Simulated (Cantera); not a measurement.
A perfectly stirred reactor is fed with C2H6 : O2 : N2 = 1 : 7.29 : 27.4 (molar parts), equivalence ratio 0.48, at 5.00 bar; it is adiabatic with a 698 K inlet, and is followed from long to short residence time, starting on the burning branch (τ in s: 0.4, 0.093, 0.022, 0.005, 0.0012, 0.00027, 6.3e-05, 1.5e-05, 3.4e-06).

Model: GRI-Mech 3.0 (53 species, 325 reactions), integrated in Cantera.

Problem. Predict: blow-out, bracketed by the residence times tried; x(C2H6) at τ = 0.400 s; x(O2) at τ = 0.400 s; x(C2H2) at τ = 0.400 s; x(C2H4) at τ = 0.400 s; x(H) at τ = 0.400 s; x(C2H6) at τ = 1.20 ms; x(O2) at τ = 1.20 ms; x(C2H2) at τ = 1.20 ms; x(C2H4) at τ = 1.20 ms; x(H) at τ = 1.20 ms.

Solution. 
```
Quantity                                                                        Value
------------------------------------------------  -----------------------------------
blow-out, bracketed by the residence times tried  burning at 0.270 ms, out at 63.0 µs
x(C2H6) at τ = 0.400 s                                                        1.83e-7
x(O2) at τ = 0.400 s                                                            0.105
x(C2H2) at τ = 0.400 s                                                        4.32e-7
x(C2H4) at τ = 0.400 s                                                        6.37e-7
x(H) at τ = 0.400 s                                                           5.64e-7
x(C2H6) at τ = 1.20 ms                                                        1.48e-5
x(O2) at τ = 1.20 ms                                                            0.105
x(C2H2) at τ = 1.20 ms                                                        6.54e-6
x(C2H4) at τ = 1.20 ms                                                        3.48e-5
x(H) at τ = 1.20 ms                                                           5.29e-5
```
